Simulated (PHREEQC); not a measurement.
Brackish or sea water (model solution)

A made-up water analysis in mmol/kgw, 20 °C, pH 6.83, pe 11.4:

```
constituent                mmol/kgw
-------------------------  --------
Na                              227
K                           0.00198
Ca                               21
Mg                             4.27
Cl                              233
S(6)                           24.9
Alkalinity (meq/kgw)       4.93e-06
Li                            0.269
Sr                           0.0332
O(0) (counted as O atoms)      0.52
Ba                             0.02
Br                           0.0378
```

Valence states are taken as typed.

Computed with PHREEQC (ion-association model, wateq4f.dat).

Precipitation was switched off in this run.

What ionic strength does the model give?

ionic strength 0.304 mol/kgw.

In which forms is Ba present?

Ba+2 67 %, BaSO4 33 % of the Ba.

The solution is supersaturated, for example in Barite, so a real one may precipitate; this is no full list.
